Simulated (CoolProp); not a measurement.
A single-stage vapour-compression cycle with the fluid: evaporating at 211.15 K (dew point), condensing at 267.15 K (bubble point), superheat 5 K, subcooling 5 K, compressor efficiency 0.85, no pressure losses. The same conditions are run with several fluids, on thermodynamics alone (safety and materials aside).

Computed with CoolProp (reference Helmholtz-energy equation of state of each fluid (ammonia: Gao 2020; chlorine: Thol 2021; propane: Lemmon 2009; R115: Lemmon 2016; R1123: Akasaka 2020; ethylene: Smukala 2000)).

```tsv
fluid	cooling COP	pressure ratio	discharge temperature (K)	refrigerating effect (kJ/kg)	volumetric capacity (kJ/m³)
ammonia	2.43	17.8	452.2	1230	225
chlorine	(withheld)	12.3	(withheld)	256	249
propane	2.65	10.3	305.9	336	322
R115	2.50	(withheld)	277.4	88.5	249
R1123	2.53	9.30	(withheld)	161	741
ethylene	2.10	(withheld)	325.2	266	(withheld)
```

**Question.** Complete the blanks.

**Answer.** 
- chlorine, cooling COP: 2.49
- chlorine, discharge temperature (K): 432.2
- R115, pressure ratio: 11.3
- R1123, discharge temperature (K): 308.3
- ethylene, pressure ratio: 5.09
- ethylene, volumetric capacity (kJ/m³): 3310
